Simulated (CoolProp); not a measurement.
A single-stage vapour-compression cycle with R1123: evaporating at 220.15 K (dew point), condensing at 253.15 K (bubble point), superheat 0 K, subcooling 0 K, compressor efficiency 0.75, no pressure losses. Each further row changes one setting.

Values from CoolProp's reference Helmholtz-energy equation of state, Akasaka 2020.

```
case                              cooling COP  pressure ratio  discharge temperature (K)  refrigerating effect (kJ/kg)  volumetric capacity (kJ/m³)
--------------------------------  -----------  --------------  -------------------------  ----------------------------  ---------------------------
as stated                                4.31            3.78                      280.0                           175                         1260
evaporating temperature 225.15 K         5.30      (withheld)                      275.0                    (withheld)                         1580
condensing temperature 248.15 K    (withheld)      (withheld)                 (withheld)                           182                         1310
subcooling 5 K                           4.47            3.78                      280.0                           182                         1310
superheat 10 K                     (withheld)            3.78                      290.7                           183                         1240
compressor efficiency 0.65               3.73            3.78                      287.0                           175                         1260
```

Q: Fill in the missing entries.

A: 
- evaporating temperature 225.15 K, pressure ratio: 3.00
- evaporating temperature 225.15 K, refrigerating effect (kJ/kg): 178
- condensing temperature 248.15 K, cooling COP: 5.21
- condensing temperature 248.15 K, pressure ratio: 3.17
- condensing temperature 248.15 K, discharge temperature (K): 271.8
- superheat 10 K, cooling COP: 4.26
